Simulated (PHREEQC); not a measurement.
0.073 g of hydrous ferric oxide (600 m²/g; 0.2 weak and 0.005 strong sites per Fe, Dzombak-Morel constants, diffuse double layer) in 1 kg of water with 0.001 mol/kgw of an inert sodium salt and 0.00014 mol CuCl2, 8.5e-05 mol SrCl2 and 5e-05 mol MgCl2, at 25 °C; the pH is set by adding NaOH or the inert anion's acid. Oxygen alone is held at its pressure in air (log pO2 = -0.68). CO2 from the air is kept out. Nothing may precipitate in this run.

Base run: PHREEQC, ion-association model, wateq4f.dat. Each further column changes one thing. The table gives Cu sorbed (%).

```tsv
pH	base	no electrostatic term (-no_edl)	background salt from 0.001 to 0.0001 mol/kgw	oxide from 0.073 to 0.36 g/kgw
4	0.6	1.2	0.5	2.7
4.67	3.5	7.9	3.3	16.2
5.33	15.4	46.0	14.5	53.5
6	38.9	88.0	37.4	91.8
6.67	54.6	98.5	53.0	99.2
7.33	56.8	99.2	[?]	99.7
8	55.1	97.7	54.5	99.7
8.67	53.2	89.9	52.9	99.5
9.33	44.5	61.4	44.2	[?]
10	26.2	[?]	26.0	98.3
10.67	10.7	2.7	10.6	[?]
11.33	2.2	0.3	2.2	95.8
12	0.3	0.0	0.3	[?]
```

Problem. Some entries are withheld; supply them.

Solution. 
- 7.33, background salt from 0.001 to 0.0001 mol/kgw: 55.6
- 9.33, oxide from 0.073 to 0.36 g/kgw: 99.1
- 10, no electrostatic term (-no_edl): 16.6
- 10.67, oxide from 0.073 to 0.36 g/kgw: 97.6
- 12, oxide from 0.073 to 0.36 g/kgw: 82.2

In at least one series the solution becomes supersaturated in solids that the run did not let form, among them Brucite, Cu(OH)2, Atacamite. The database's constant for dissolved Cu(OH)2 is higher than later reviews accept.
